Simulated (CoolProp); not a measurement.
The fluid at 298.15 K and 0.00437 MPa (gas) is heated at constant pressure to 430.2 K. The same conditions are run with several fluids, on thermodynamics alone (safety and materials aside).

Values from CoolProp's reference Helmholtz-energy equation of state of each fluid (n-heptane: Span 2003; n-perfluorohexane: Gao 2022; acetone: Lemmon 2006; 1-butene: Lemmon 2005; R114: Platzer 1990). The equations of Platzer and Polt are older, rougher fits.

| fluid | heat (kJ/kg) | final density (kg/m³) |
|---|---|---|
| n-heptane | 257 | 0.123 |
| n-perfluorohexane | 120 | 0.413 |
| acetone | 196 | 0.0710 |
| 1-butene | 235 | 0.0686 |
| R114 | 100.0 | 0.209 |
